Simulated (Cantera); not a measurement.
What does this Cantera script print?

```python
import numpy as np
import cantera as ct

gas_names = """
    F FO FO2 F2 F2O FS2F,fluorodisu H HF HOF HO2 HSO3F H2 H2F2 H2O H2O2 H2S H2SO4 H3F3 H4F4 H5F5 H6F6
    H7F7 O OH O2 O3 S SF SF2 SF3 SF4 SF5 SF6 SH SO SOF2 SO2 SO2F2 SO3 S2 S2F2,thiothiony S2O S8
""".split()
cond_names = """
    H2O(s) H2O(L) H2SO4(L) S(cr1) S(cr2) S(L)
""".split()


# ... load() reads the species with a 1 bar reference pressure and builds the phases ...
atoms = {
    'SF6': {'S': 1, 'F': 6},
    'O2': {'O': 2},
    'H2': {'H': 2},
}
top_T = {}  # K; cautious upper limits of use, not melting points


# ... equilibrate(T, P, feed) seeds the gas with the atoms and calls Mixture.equilibrate('TP', solver="vcs", rtol=1e-11, max_steps=5000) ...
results = []
T = 2525  # K
P = 2000  # Pa
for m in [0.68, 0.99, 1.5, 2.1, 3.1, 4.5, 6.6, 9.7, 14]:
    feed = {'SF6': 1, 'O2': 0.34, 'H2': m}  # mol
    mix = equilibrate(T, P, feed)
    results.append((T, P, feed, dict(zip(mix.species_names, mix.species_moles))))
    x = sorted(zip(gas.X, gas.species_names), reverse=True)
    print(f"T = {T:g} K  P = {P:g} Pa  n(H2) = {m:g} mol  gas = {mix.phase_moles(0):.4g} mol")
    print("   x: " + "  ".join(f"{s} {v:.3e}" for v, s in x if v > 1e-06))
    print("   condensed (mol): " + ("  ".join(f"{mix.phase(i).name} {mix.phase_moles(i):.4g}"
          for i in range(1, mix.n_phases) if mix.phase_moles(i) > 1e-12) or "none"))
```

Output:

```
T = 2525 K  P = 2000 Pa  n(H2) = 0.68 mol  gas = 6.846 mol
   x: F 6.641e-01  HF 1.986e-01  SO 5.493e-02  S 3.606e-02  SO2 2.084e-02  S2 1.100e-02  SF 1.038e-02  O 1.996e-03  SF2 1.619e-03  O2 2.973e-04  S2O 7.973e-05  SOF2 4.514e-05  H 2.619e-05  S2F2,thiothiony 1.153e-05  F2 4.943e-06  SF3 3.137e-06  SH 2.486e-06  OH 2.031e-06  FO 1.089e-06
   condensed (mol): none
T = 2525 K  P = 2000 Pa  n(H2) = 0.99 mol  gas = 6.857 mol
   x: F 5.746e-01  HF 2.887e-01  SO 5.516e-02  S 3.667e-02  SO2 2.067e-02  S2 1.137e-02  SF 9.131e-03  O 1.971e-03  SF2 1.233e-03  O2 2.900e-04  S2O 8.141e-05  H 4.400e-05  SOF2 3.394e-05  S2F2,thiothiony 8.922e-06  SH 4.247e-06  F2 3.701e-06  OH 3.369e-06  SF3 2.066e-06
   condensed (mol): none
T = 2525 K  P = 2000 Pa  n(H2) = 1.5 mol  gas = 6.875 mol
   x: HF 4.363e-01  F 4.280e-01  SO 5.553e-02  S 3.766e-02  SO2 2.039e-02  S2 1.199e-02  SF 6.985e-03  O 1.932e-03  SF2 7.025e-04  O2 2.787e-04  H 8.926e-05  S2O 8.415e-05  SOF2 1.896e-05  SH 8.847e-06  OH 6.700e-06  S2F2,thiothiony 5.220e-06  F2 2.054e-06
   condensed (mol): none
T = 2525 K  P = 2000 Pa  n(H2) = 2.1 mol  gas = 6.895 mol
   x: HF 6.089e-01  F 2.565e-01  SO 5.593e-02  S 3.879e-02  SO2 2.008e-02  S2 1.273e-02  SF 4.311e-03  O 1.889e-03  O2 2.664e-04  SF2 2.598e-04  H 2.079e-04  S2O 8.732e-05  SH 2.123e-05  OH 1.526e-05  SOF2 6.855e-06  S2F2,thiothiony 1.989e-06  H2 1.100e-06
   condensed (mol): none
T = 2525 K  P = 2000 Pa  n(H2) = 3.1 mol  gas = 7.087 mol
   x: HF 8.417e-01  SO 5.412e-02  S 3.990e-02  SO2 1.828e-02  H 1.512e-02  S2 1.347e-02  H2 5.816e-03  F 4.876e-03  H2O 1.883e-03  O 1.778e-03  SH 1.588e-03  OH 1.044e-03  O2 2.358e-04  S2O 8.691e-05  SF 8.431e-05  H2S 1.819e-05
   condensed (mol): none
T = 2525 K  P = 2000 Pa  n(H2) = 4.5 mol  gas = 8.668 mol
   x: HF 6.912e-01  H2 1.115e-01  H 6.619e-02  S 3.929e-02  SO 3.492e-02  H2O 2.366e-02  S2 1.306e-02  SO2 7.728e-03  SH 6.845e-03  OH 2.994e-03  O 1.165e-03  F 9.146e-04  H2S 3.434e-04  O2 1.012e-04  S2O 5.521e-05  SF 1.557e-05
   condensed (mol): none
T = 2525 K  P = 2000 Pa  n(H2) = 6.6 mol  gas = 10.98 mol
   x: HF 5.459e-01  H2 2.405e-01  H 9.721e-02  S 3.602e-02  H2O 3.232e-02  SO 2.028e-02  S2 1.098e-02  SH 9.217e-03  SO2 2.843e-03  OH 2.786e-03  O 7.377e-04  H2S 6.791e-04  F 4.918e-04  O2 4.061e-05  S2O 2.940e-05  SF 7.677e-06
   condensed (mol): none
T = 2525 K  P = 2000 Pa  n(H2) = 9.7 mol  gas = 14.39 mol
   x: HF 4.166e-01  H2 3.673e-01  H 1.201e-01  H2O 3.150e-02  S 3.077e-02  SO 1.105e-02  SH 9.731e-03  S2 8.011e-03  OH 2.197e-03  SO2 9.890e-04  H2S 8.860e-04  O 4.708e-04  F 3.037e-04  O2 1.654e-05  S2O 1.369e-05  SF 4.050e-06
   condensed (mol): none
T = 2525 K  P = 2000 Pa  n(H2) = 14 mol  gas = 19.12 mol
   x: H2 4.740e-01  HF 3.136e-01  H 1.365e-01  H2O 2.688e-02  S 2.520e-02  SH 9.054e-03  SO 5.988e-03  S2 5.374e-03  OH 1.650e-03  H2S 9.365e-04  SO2 3.542e-04  O 3.113e-04  F 2.012e-04  O2 7.232e-06  S2O 6.073e-06  SF 2.198e-06
   condensed (mol): none
```

These are equilibrium values from Cantera (NASA tables, ideal gas, pure condensed phases), not measurements of a reactor. The tables' values for SOF2, S2F2 (SSF2) are old estimates; treat these amounts as uncertain.
